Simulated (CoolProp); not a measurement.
The fluid at 324.42 K and 0.027 MPa flows at 0.14 m/s in a round tube of 50 mm bore and 0.25 µm roughness, fully developed (64/Re and Nu = 3.66 if laminar; Colebrook and Gnielinski if turbulent). The same conditions are run with several fluids, on thermodynamics alone (safety and materials aside).

Model: reference Helmholtz-energy equation of state of each fluid (benzene: Thol 2012; R124: de Vries 1995; R407C: Lemmon 2003; R1234yf: Lemmon 2022; c-C4F8 (RC318): Platzer 1990), in CoolProp. The equations of Platzer and Polt are older, rougher fits. Blends and air are pseudo-pure fits.

Rank benzene, R124, R407C, R1234yf, c-C4F8 (RC318) by Reynolds number, highest first.

c-C4F8 (RC318) (1120), R124 (684), benzene (675), R1234yf (595), R407C (453)

```
fluid           Darcy friction factor  pressure drop (Pa/m)  heat-transfer coefficient (W/(m² K))  mass flow (kg/h)
--------------  ---------------------  --------------------  ------------------------------------  ----------------
benzene                        0.0948                0.0147                                 0.930             0.783
R124                           0.0935                0.0252                                  1.11              1.36
R407C                           0.141                0.0240                                  1.11             0.857
R1234yf                         0.108                0.0242                                  1.18              1.13
c-C4F8 (RC318)                 0.0569                0.0225                                  1.02              1.99
```

Transport values come from each fluid's own correlations; those of R124, R1234yf, c-C4F8 (RC318) are estimates that may be off by 10 % or more.
